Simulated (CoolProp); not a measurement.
The fluid at 475.09 K and 0.243 MPa is throttled through a valve to 0.0249 MPa with no heat exchange. The same conditions are run with several fluids, on thermodynamics alone (safety and materials aside).

Values from CoolProp's reference Helmholtz-energy equation of state of each fluid (n-dodecane: Lemmon 2004; dodecamethylpentasiloxane (MD3M): Thol 2019; decamethylcyclopentasiloxane (D5): Thol 2019; tetradecamethylhexasiloxane (MD4M): Thol 2019; n-undecane: Aleksandrov 2011).

```json
[
 {"fluid": "n-dodecane", "temperature change (K)": "-37.0", "final phase": "two-phase, vapour fraction 0.366", "final density (kg/m³)": "3.26"},
 {"fluid": "dodecamethylpentasiloxane (MD3M)", "temperature change (K)": "-24.9", "final phase": "two-phase, vapour fraction 0.400", "final density (kg/m³)": "6.63"},
 {"fluid": "decamethylcyclopentasiloxane (D5)", "temperature change (K)": "-42.7", "final phase": "two-phase, vapour fraction 0.649", "final density (kg/m³)": "4.08"},
 {"fluid": "tetradecamethylhexasiloxane (MD4M)", "temperature change (K)": "+0.0", "final phase": "liquid", "final density (kg/m³)": "708"},
 {"fluid": "n-undecane", "temperature change (K)": "-55.9", "final phase": "two-phase, vapour fraction 0.531", "final density (kg/m³)": "2.16"}
]
```
